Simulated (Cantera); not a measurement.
**Ignition delay**

Mixture: C2H4 : O2 : N2 = 1 : 3.8 : 25.4 (molar parts), equivalence ratio 0.79, at 1100000 Pa, adiabatic and at constant pressure. Ignition delay is the time to a rise of 400 K.

Cantera simulation using GRI-Mech 3.0 (53 species, 325 reactions); the numbers are that mechanism's predictions, not measurements. GRI-Mech 3.0 was tuned for natural gas; its chemistry of ethylene as a main component is partial and can be far from experiment.

```tsv
T0 (K)	delay (ms)
1150	4.62
1250	0.389
1350	0.0464
1450	0.0118
1550	0.00583
1650	0.00363
1750	0.00252
1850	0.00187
```

```json
{
 "apparent activation energy between 1650 and 1850 K": "84 kJ/mol"
}
```
